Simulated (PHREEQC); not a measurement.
Solution (25 °C): 0.0011 mol Mg(NO3)2 per kg of water. Closed to the air; pH follows from the charge balance.

All values are PHREEQC results (ion-association model, wateq4f.dat), not measurements.

```json
[
 {"quantity": "pH", "before": "6.94", "after": "3.88"},
 {"quantity": "MgOH+ (mol/kgw)", "before": "2.89e-8", "after": "2.51e-11"},
 {"quantity": "SI of Brucite (Mg(OH)2)", "before": "-6.02", "after": "-12.15"}
]
```

**Question.** Name the change that produced these shifts.
A) Mg(NO3)2 from 0.0011 to 0.0055 mol/kgw
B) Mg(NO3)2 from 0.0011 to 0.00121 mol/kgw
C) diluted 5-fold with water
D) 0.00014 mol/kgw HBr added
E) Mg(NO3)2 from 0.0011 to 0.0022 mol/kgw

**Answer.** D, 0.00014 mol/kgw HBr added

This is a speciation only: nothing precipitates in the calculation.
